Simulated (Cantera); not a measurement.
Input: 1 mol CHF3, 0.17 mol H2, held at 2798 K and 1.00 bar.

Method: chemical equilibrium by Gibbs-energy minimisation in Cantera with the NASA 1993 tables (ideal gas, pure condensed phases). Candidate condensed phases: C, C6H6, C7H8, C8H18; 95 gas species. The tables' values for C2F4 are old estimates; treat these amounts as uncertain. Gases not in the tables: C2F6 and larger saturated fluorocarbons. Rates play no part.

What is the equilibrium state?


```json
{
 "x(HF)": "0.605",
 "x(CF2)": "0.226",
 "x(F)": "0.114",
 "x(CF4)": "0.0359",
 "x(CF3)": "0.0110",
 "x(CF)": "0.00835",
 "x(H)": "0.000147",
 "x(C2F2)": "6.85e-5",
 "x(C3)": "3.08e-5",
 "n(C(graphite))": "0.377 mol",
 "gas_amount": "2.213 mol"
}
```
